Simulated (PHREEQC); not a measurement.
PHREEQC input (ion-association model, phreeqc.dat):

```
SOLUTION 1
  temp 24
  units mmol/kgw
  pH 7 charge
  F 5.12
  N(-3) 0.51
  Si 0.25
END
```

Output:

```
Initial solution 1.

-----------------------------Solution composition------------------------------

	Elements           Molality       Moles

	F                 5.120e-03   5.120e-03
	N(-3)             5.100e-04   5.100e-04
	Si                2.500e-04   2.500e-04

----------------------------Description of solution----------------------------

                                       pH  =   2.903      Charge balance
                                       pe  =   4.000
    Specific Conductance (µS/cm,  24°C)  = 537
                        Density (g/cm³)  =   0.99737
                               Volume (L)  =   1.00276
                        Activity of water  =   1.000
                 Ionic strength (mol/kgw)  =   2.060e-03
                       Mass of water (kg)  =   1.000e+00
                 Total alkalinity (eq/kg)  =  -4.610e-03
                       Temperature (°C)  =  24.00
                  Electrical balance (eq)  =  -4.571e-14
 Percent error, 100*(Cat-|An|)/(Cat+|An|)  =  -0.00
                               Iterations  =  16
                                  Total H  = 1.110182e+02
                                  Total O  = 5.550626e+01

----------------------------Distribution of species----------------------------

                                               Log       Log       Log    mole V
   Species          Molality    Activity  Molality  Activity     Gamma  cm³/mol

   H+              1.311e-03   1.251e-03    -2.882    -2.903    -0.020      0.00
   OH-             7.881e-12   7.493e-12   -11.103   -11.125    -0.022     -4.13
   H2O             5.551e+01   9.999e-01     1.744    -0.000     0.000     18.06
F             5.120e-03
   HF              2.334e-03   2.335e-03    -2.632    -2.632     0.000     12.45
   F-              1.333e-03   1.267e-03    -2.875    -2.897    -0.022     -1.31
   SiF6-2          2.384e-04   1.955e-04    -3.623    -3.709    -0.086     42.56
   HF2-            1.184e-05   1.126e-05    -4.927    -4.948    -0.022     22.03
H(0)          2.237e-17
   H2              1.119e-17   1.119e-17   -16.951   -16.951     0.000     28.61
N(-3)         5.100e-04
   NH4+            5.100e-04   4.845e-04    -3.292    -3.315    -0.022     17.94
   NH3             2.055e-10   2.056e-10    -9.687    -9.687     0.000     24.38
O(0)          0.000e+00
   O2              0.000e+00   0.000e+00   -58.802   -58.802     0.000     30.32
Si            2.500e-04
   SiF6-2          2.384e-04   1.955e-04    -3.623    -3.709    -0.086     42.56
   H4SiO4          1.162e-05   1.163e-05    -4.935    -4.934     0.000     52.16
   H3SiO4-         1.391e-12   1.323e-12   -11.857   -11.878    -0.022     27.96
   H2SiO4-2        8.206e-23   6.739e-23   -22.086   -22.171    -0.086     (0)

------------------------------Saturation indices-------------------------------

  Phase               SI** log IAP   log K(297 K,   1 atm)

  Chalcedony       -1.37     -4.93   -3.56  SiO2
  H2(g)           -13.85    -16.95   -3.10  H2
  H2O(g)           -1.53     -0.00    1.53  H2O
  NH3(g)          -11.50     -9.69    1.82  NH3
  O2(g)           -55.92    -58.80   -2.89  O2
  Quartz           -0.94     -4.93   -4.00  SiO2
  SiO2(a)          -2.21     -4.93   -2.72  SiO2

**For a gas, SI = log10(fugacity). Fugacity = pressure * phi / 1 atm.
  For ideal gases, phi = 1.
```

This is a speciation only: nothing precipitates in the calculation. SiF6-2 is the database's only silicon fluoride. Rows of some solids may be left out of the saturation table. The pe isn't typed and stays at its default of 4, so the indices of metals, sulfur and redox gases mean little. The printed conductance leaves out ions that have no diffusion coefficient in the database.
